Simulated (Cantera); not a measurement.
What does this Cantera script print?

```python
import numpy as np
import cantera as ct

gas_names = [...]  # 151 gases of nasa_gas.yaml made of C, H, N, O, Si
cond_names = """
    C(gr) C6H6(L) C7H8(L) C8H18(L),n-octa H2O(s) H2O(L) Si(cr) Si(L) SiC(b) SiO2(Lqz) SiO2(hqz) SiO2(L)
    Si2N2O(s) Si3N4(a)
""".split()


# ... load() reads the species with a 1 bar reference pressure and builds the phases ...
atoms = {
    'SiC': {'Si': 1, 'C': 1},
    'N2O': {'N': 2, 'O': 1},
    'H2': {'H': 2},
}
top_T = {'C(gr)': 4500, 'SiC(b)': 3050, 'Si2N2O(s)': 2100, 'Si3N4(a)': 2400}  # K; cautious upper limits of use, not melting points


# ... equilibrate(T, P, feed) seeds the gas with the atoms and calls Mixture.equilibrate('TP', solver="vcs", rtol=1e-11, max_steps=5000) ...
results = []
feed = {'SiC': 1, 'N2O': 0.026, 'H2': 2.1}  # mol
for P in [0.1, 0.75, 5.6, 42, 320, 2400, 18000, 130000, 1000000]:
    for T in [1023, 1073, 1123, 1173, 1223, 1273, 1323, 1373, 1423, 1473, 1523]:
        mix = equilibrate(T, P, feed)
        results.append((T, P, feed, dict(zip(mix.species_names, mix.species_moles))))

for T, P, feed, n in results:
    print(f"{T:7g} {P:10.4g}  " + (" + ".join(c for c in cond_names if n.get(c, 0) > 1e-12) or "gas only"))
```

Result:

```
   1023        0.1  C(gr) + SiC(b) + Si2N2O(s)
   1073        0.1  SiC(b) + Si2N2O(s)
   1123        0.1  SiC(b) + Si2N2O(s)
   1173        0.1  SiC(b) + Si2N2O(s)
   1223        0.1  SiC(b)
   1273        0.1  SiC(b)
   1323        0.1  SiC(b)
   1373        0.1  SiC(b)
   1423        0.1  SiC(b)
   1473        0.1  SiC(b)
   1523        0.1  SiC(b)
   1023       0.75  C(gr) + SiC(b) + Si2N2O(s)
   1073       0.75  C(gr) + SiC(b) + Si2N2O(s)
   1123       0.75  SiC(b) + Si2N2O(s)
   1173       0.75  SiC(b) + Si2N2O(s)
   1223       0.75  SiC(b) + Si2N2O(s)
   1273       0.75  SiC(b) + Si2N2O(s)
   1323       0.75  SiC(b)
   1373       0.75  SiC(b)
   1423       0.75  SiC(b)
   1473       0.75  SiC(b)
   1523       0.75  SiC(b)
   1023        5.6  C(gr) + SiC(b) + Si2N2O(s)
   1073        5.6  C(gr) + SiC(b) + Si2N2O(s)
   1123        5.6  C(gr) + SiC(b) + Si2N2O(s)
   1173        5.6  SiC(b) + Si2N2O(s)
   1223        5.6  SiC(b) + Si2N2O(s)
   1273        5.6  SiC(b) + Si2N2O(s)
   1323        5.6  SiC(b) + Si2N2O(s)
   1373        5.6  SiC(b)
   1423        5.6  SiC(b)
   1473        5.6  SiC(b)
   1523        5.6  SiC(b)
   1023         42  C(gr) + SiC(b) + Si2N2O(s)
   1073         42  C(gr) + SiC(b) + Si2N2O(s)
   1123         42  C(gr) + SiC(b) + Si2N2O(s)
   1173         42  C(gr) + SiC(b) + Si2N2O(s)
   1223         42  SiC(b) + Si2N2O(s)
   1273         42  SiC(b) + Si2N2O(s)
   1323         42  SiC(b) + Si2N2O(s)
   1373         42  SiC(b) + Si2N2O(s)
   1423         42  SiC(b) + Si2N2O(s)
   1473         42  SiC(b)
   1523         42  SiC(b)
   1023        320  C(gr) + SiC(b) + Si2N2O(s)
   1073        320  C(gr) + SiC(b) + Si2N2O(s)
   1123        320  C(gr) + SiC(b) + Si2N2O(s)
   1173        320  C(gr) + SiC(b) + Si2N2O(s)
   1223        320  C(gr) + SiC(b) + Si2N2O(s)
   1273        320  C(gr) + SiC(b) + Si2N2O(s)
   1323        320  SiC(b) + Si2N2O(s)
   1373        320  SiC(b) + Si2N2O(s)
   1423        320  SiC(b) + Si2N2O(s)
   1473        320  SiC(b) + Si2N2O(s)
   1523        320  SiC(b) + Si2N2O(s)
   1023       2400  C(gr) + SiC(b) + Si2N2O(s)
   1073       2400  C(gr) + SiC(b) + Si2N2O(s)
   1123       2400  C(gr) + SiC(b) + Si2N2O(s)
   1173       2400  C(gr) + SiC(b) + Si2N2O(s)
   1223       2400  C(gr) + SiC(b) + Si2N2O(s)
   1273       2400  C(gr) + SiC(b) + Si2N2O(s)
   1323       2400  C(gr) + SiC(b) + Si2N2O(s)
   1373       2400  C(gr) + SiC(b) + Si2N2O(s)
   1423       2400  SiC(b) + Si2N2O(s)
   1473       2400  SiC(b) + Si2N2O(s)
   1523       2400  SiC(b) + Si2N2O(s)
   1023    1.8e+04  C(gr) + SiC(b) + Si2N2O(s)
   1073    1.8e+04  C(gr) + SiC(b) + Si2N2O(s)
   1123    1.8e+04  C(gr) + SiC(b) + Si2N2O(s)
   1173    1.8e+04  C(gr) + SiC(b) + Si2N2O(s)
   1223    1.8e+04  C(gr) + SiC(b) + Si2N2O(s)
   1273    1.8e+04  C(gr) + SiC(b) + Si2N2O(s)
   1323    1.8e+04  C(gr) + SiC(b) + Si2N2O(s)
   1373    1.8e+04  C(gr) + SiC(b) + Si2N2O(s)
   1423    1.8e+04  C(gr) + SiC(b) + Si2N2O(s)
   1473    1.8e+04  C(gr) + SiC(b) + Si2N2O(s)
   1523    1.8e+04  SiC(b) + Si2N2O(s)
   1023    1.3e+05  SiC(b) + Si2N2O(s)
   1073    1.3e+05  SiC(b) + Si2N2O(s)
   1123    1.3e+05  SiC(b) + Si2N2O(s)
   1173    1.3e+05  C(gr) + SiC(b) + Si2N2O(s)
   1223    1.3e+05  C(gr) + SiC(b) + Si2N2O(s)
   1273    1.3e+05  C(gr) + SiC(b) + Si2N2O(s)
   1323    1.3e+05  C(gr) + SiC(b) + Si2N2O(s)
   1373    1.3e+05  C(gr) + SiC(b) + Si2N2O(s)
   1423    1.3e+05  C(gr) + SiC(b) + Si2N2O(s)
   1473    1.3e+05  C(gr) + SiC(b) + Si2N2O(s)
   1523    1.3e+05  C(gr) + SiC(b) + Si2N2O(s)
   1023      1e+06  SiC(b) + Si2N2O(s)
   1073      1e+06  SiC(b) + Si2N2O(s)
   1123      1e+06  SiC(b) + Si2N2O(s)
   1173      1e+06  SiC(b) + Si2N2O(s)
   1223      1e+06  SiC(b) + Si2N2O(s)
   1273      1e+06  SiC(b) + Si2N2O(s)
   1323      1e+06  SiC(b) + Si2N2O(s)
   1373      1e+06  SiC(b) + Si2N2O(s)
   1423      1e+06  SiC(b) + Si2N2O(s)
   1473      1e+06  SiC(b) + Si2N2O(s)
   1523      1e+06  C(gr) + SiC(b) + Si2N2O(s)
```

Cantera equilibrium calculation (NASA polynomials, part measured and part estimated; ideal gas, pure solids and liquids). Mutual solubility and eutectic melting of coexisting phases are not modelled.
